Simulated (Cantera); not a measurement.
Reactions in the system H-N-Nb-O

Standard-state values (1 bar) from the NASA 1993 polynomials, evaluated with Cantera. Values are per mole of reaction as written; species without (g) are pure solids or liquids, kept so even where they would boil at 1 bar. NbO: taken at fixed stoichiometry.

2 NH3(g) + 6 NbO ⇌ N2(g) + 3 H2O2(g) + 6 Nb

```csv
T (K),ΔH° (kJ),ΔS° (J/K),ΔG° (kJ),log10 K
300,2200.9,452.1,2065.2,-359.59
925,2185.3,425.7,1791.5,-101.17
975,2183.7,424.0,1770.3,-94.84
1025,2182.0,422.3,1749.1,-89.14
1075,2180.3,420.7,1728.1,-83.97
1125,2178.5,419.0,1707.1,-79.26
1175,2176.6,417.4,1686.2,-74.96
1225,2174.7,415.8,1665.3,-71.01
1275,2172.7,414.2,1644.6,-67.37
1325,2170.6,412.6,1623.9,-64.02
```
